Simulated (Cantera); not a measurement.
Input (Python, Cantera) and output of one run.

```python
import numpy as np
import cantera as ct

gas_names = """
    H HNO HNO2 HNO3 HO2 H2 H2O H2O2 N NH NH2 NH3 NH2OH NO NO2 NO3 N2 N2H2 N2H4 N2O O OH O2 O3 Si SiH
    SiH2 SiH3 SiH4 SiN SiO SiO2 Si2 Si2N Si3
""".split()
cond_names = """
    H2O(s) H2O(L) Si(cr) Si(L) SiO2(Lqz) SiO2(hqz) SiO2(L) Si2N2O(s) Si3N4(a)
""".split()


def load(file, names, dense=False):
    # The tables refer to 1 bar. Condensed volumes are neglected.
    table = {s.name: s for s in ct.Species.list_from_file(file)}
    out = []
    for n in names:
        d = dict(table[n].input_data)
        d["thermo"] = dict(d["thermo"], **{"reference-pressure": 1e5})
        if dense:
            d["equation-of-state"] = {"model": "constant-volume", "density": "1e6 g/cm^3"}
        out.append(ct.Species.from_dict(d))
    return out


gas = ct.Solution(thermo="ideal-gas", species=load("nasa_gas.yaml", gas_names))
cond = {s.name: ct.Solution(thermo="fixed-stoichiometry", species=[s], name=s.name)
        for s in load("nasa_condensed.yaml", cond_names, dense=True)}
atoms = {
    'Si': {'Si': 1},
    'N2O': {'N': 2, 'O': 1},
    'H2': {'H': 2},
}
top_T = {'Si2N2O(s)': 2100, 'Si3N4(a)': 2400}  # K; cautious upper limits of use, not melting points


def equilibrate(T, P, feed):
    n = {}
    for name, mol in feed.items():
        for a, k in atoms[name].items():
            n[a] = n.get(a, 0.0) + k * mol
    gas.TPX = T, P, n
    mass = sum(n.values()) * gas.mean_molecular_weight
    gas.equilibrate("TP")
    valid = [c for c in cond.values() if c.min_temp <= T <= top_T.get(c.name, c.max_temp)]
    mix = ct.Mixture([(gas, mass / gas.mean_molecular_weight)] + [(c, 0.0) for c in valid])
    mix.T, mix.P = T, P
    mix.equilibrate("TP", solver="vcs", rtol=1e-11, max_steps=5000)
    return mix


results = []
P = 58  # Pa
for T in [1275, 1325, 1375, 1425, 1475, 1525, 1575, 1625, 1675, 1725]:
    for m in [0.32, 0.4, 0.51, 0.64, 0.81, 1, 1.3, 1.6, 2, 2.6, 3.2, 4.1]:
        feed = {'Si': 1, 'N2O': m, 'H2': 360}  # mol
        mix = equilibrate(T, P, feed)
        results.append((T, P, feed, dict(zip(mix.species_names, mix.species_moles))))

for T, P, feed, n in results:
    print(f"{T:7g} {feed['N2O']:10.4g}  " + (" + ".join(c for c in cond_names if n.get(c, 0) > 1e-12) or "gas only"))
```

It prints:

```
   1275       0.32  Si(cr) + Si2N2O(s)
   1275        0.4  Si(cr) + Si2N2O(s)
   1275       0.51  Si2N2O(s)
   1275       0.64  SiO2(hqz) + Si2N2O(s)
   1275       0.81  SiO2(hqz) + Si2N2O(s)
   1275          1  SiO2(hqz) + Si2N2O(s)
   1275        1.3  SiO2(hqz) + Si2N2O(s)
   1275        1.6  SiO2(hqz) + Si2N2O(s)
   1275          2  SiO2(hqz)
   1275        2.6  SiO2(hqz)
   1275        3.2  SiO2(hqz)
   1275        4.1  SiO2(hqz)
   1325       0.32  Si(cr) + Si2N2O(s)
   1325        0.4  Si(cr) + Si2N2O(s)
   1325       0.51  Si(cr) + Si2N2O(s)
   1325       0.64  Si2N2O(s)
   1325       0.81  Si2N2O(s)
   1325          1  SiO2(hqz) + Si2N2O(s)
   1325        1.3  SiO2(hqz) + Si2N2O(s)
   1325        1.6  SiO2(hqz)
   1325          2  SiO2(hqz)
   1325        2.6  SiO2(hqz)
   1325        3.2  SiO2(hqz)
   1325        4.1  SiO2(hqz)
   1375       0.32  Si(cr) + Si2N2O(s)
   1375        0.4  Si(cr) + Si2N2O(s)
   1375       0.51  Si(cr) + Si2N2O(s)
   1375       0.64  Si2N2O(s)
   1375       0.81  Si2N2O(s)
   1375          1  Si2N2O(s)
   1375        1.3  SiO2(hqz)
   1375        1.6  SiO2(hqz)
   1375          2  SiO2(hqz)
   1375        2.6  SiO2(hqz)
   1375        3.2  SiO2(hqz)
   1375        4.1  SiO2(hqz)
   1425       0.32  Si(cr)
   1425        0.4  Si(cr)
   1425       0.51  Si(cr)
   1425       0.64  Si(cr)
   1425       0.81  Si(cr) + Si2N2O(s)
   1425          1  gas only
   1425        1.3  SiO2(hqz)
   1425        1.6  SiO2(hqz)
   1425          2  SiO2(hqz)
   1425        2.6  SiO2(hqz)
   1425        3.2  SiO2(hqz)
   1425        4.1  SiO2(hqz)
   1475       0.32  Si(cr)
   1475        0.4  Si(cr)
   1475       0.51  Si(cr)
   1475       0.64  Si(cr)
   1475       0.81  Si(cr)
   1475          1  gas only
   1475        1.3  SiO2(hqz)
   1475        1.6  SiO2(hqz)
   1475          2  SiO2(hqz)
   1475        2.6  SiO2(hqz)
   1475        3.2  SiO2(hqz)
   1475        4.1  SiO2(hqz)
   1525       0.32  Si(cr)
   1525        0.4  Si(cr)
   1525       0.51  Si(cr)
   1525       0.64  Si(cr)
   1525       0.81  Si(cr)
   1525          1  gas only
   1525        1.3  gas only
   1525        1.6  gas only
   1525          2  SiO2(hqz)
   1525        2.6  SiO2(hqz)
   1525        3.2  SiO2(hqz)
   1525        4.1  SiO2(hqz)
   1575       0.32  Si(cr)
   1575        0.4  Si(cr)
   1575       0.51  Si(cr)
   1575       0.64  Si(cr)
   1575       0.81  Si(cr)
   1575          1  gas only
   1575        1.3  gas only
   1575        1.6  gas only
   1575          2  gas only
   1575        2.6  gas only
   1575        3.2  gas only
   1575        4.1  SiO2(hqz)
   1625       0.32  Si(cr)
   1625        0.4  Si(cr)
   1625       0.51  Si(cr)
   1625       0.64  Si(cr)
   1625       0.81  Si(cr)
   1625          1  gas only
   1625        1.3  gas only
   1625        1.6  gas only
   1625          2  gas only
   1625        2.6  gas only
   1625        3.2  gas only
   1625        4.1  gas only
   1675       0.32  Si(cr)
   1675        0.4  Si(cr)
   1675       0.51  Si(cr)
   1675       0.64  Si(cr)
   1675       0.81  gas only
   1675          1  gas only
   1675        1.3  gas only
   1675        1.6  gas only
   1675          2  gas only
   1675        2.6  gas only
   1675        3.2  gas only
   1675        4.1  gas only
   1725       0.32  Si(L)
   1725        0.4  gas only
   1725       0.51  gas only
   1725       0.64  gas only
   1725       0.81  gas only
   1725          1  gas only
   1725        1.3  gas only
   1725        1.6  gas only
   1725          2  gas only
   1725        2.6  gas only
   1725        3.2  gas only
   1725        4.1  gas only
```

Method: chemical equilibrium by Gibbs-energy minimisation in Cantera with the NASA 1993 tables (ideal gas, pure condensed phases). Mutual solubility and eutectic melting of coexisting phases are not modelled. The tables hold silica as quartz up to 1696 K and as liquid above; real silica turns to tridymite and cristobalite and melts near 1996 K.
